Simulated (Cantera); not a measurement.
Feed: 1 mol HF, 0.057 mol SO2, 0.072 mol O2, held at 2298.15 K and 150 bar.

Cantera equilibrium calculation (NASA polynomials, part measured and part estimated; ideal gas, pure solids and liquids). Candidate condensed phases: H2O, H2SO4, S; 43 gas species. The ideal-gas law is rough above about 30 bar. The tables' values for SOF2 are old estimates; treat these amounts as uncertain. Equilibrium is a limit: real reactors are often held back by kinetics, nucleation or transport.

Base state: HF 0.883, O2 0.0632, SO2 0.0498, F 0.00113, H2O 0.000777, H2F2 0.000769, SO3 0.000418, SO2F2 0.000182 (mole fractions); condensed: gas only.

**Question.** What changes in the equilibrium state with this change: temperature from 2298.15 K to 1798 K?

**Answer.** 
| species | before | after |
|---|---|---|
| HF | 0.883 | 0.884 |
| O2 | 0.0632 | 0.0627 |
| SO2 | 0.0498 | 0.0480 |
| SO3 | 0.000418 | 0.00156 |
| F | 0.00113 | 3.07e-5 |
| SO | 2.52e-5 | 3.03e-7 |
| O | 0.000101 | 2.44e-6 |

**Question.** What changes in the equilibrium state with this change: temperature from 2298.15 K to 1325 K?

**Answer.** 
```
species    before     after
-------  --------  --------
HF          0.883     0.885
O2         0.0632    0.0566
SO2        0.0498    0.0349
SO3      0.000418    0.0105
SO        2.52e-5     <1e-9
F         0.00113   4.93e-8
O        0.000101   5.35e-9
HSO3F     1.10e-6  0.000457
OH       0.000136   6.68e-7
```

**Question.** What changes in the equilibrium state with this change: temperature from 2298.15 K to 2475 K?

**Answer.** 
```tsv
species	before	after
HF	0.883	0.882
O2	0.0632	0.0629
SO2	0.0498	0.0500
F	0.00113	0.00227
H2O	0.000777	0.00114
SO	2.52e-5	7.83e-5
O	0.000101	0.000262
SO2F2	0.000182	7.28e-5
```
